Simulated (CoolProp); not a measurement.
A simple Rankine cycle with CF3OCH3 (HFE-143m): condensing at 296.15 K, boiler at 2.26 MPa, turbine inlet 394.1 K, turbine efficiency 0.7, pump efficiency 0.7, no recuperator. Each further row changes one setting.

The numbers come from the reference Helmholtz-energy equation of state, Akasaka 2012 in CoolProp.

```csv
case,thermal efficiency (%),net work (kJ/kg),heat in (kJ/kg),turbine exit temperature (K),volume ratio over the turbine
as stated,9.1,23.7,261,350.4,4.43
turbine inlet 414.1 K,9.1,26.1,287,372.2,4.31
condensing temperature 288.15 K,10.3,28.0,273,344.5,5.64
boiler pressure 1.58 MPa,7.2,19.5,272,363.9,2.96
turbine efficiency 0.6,7.7,20.0,261,353.9,4.49
```
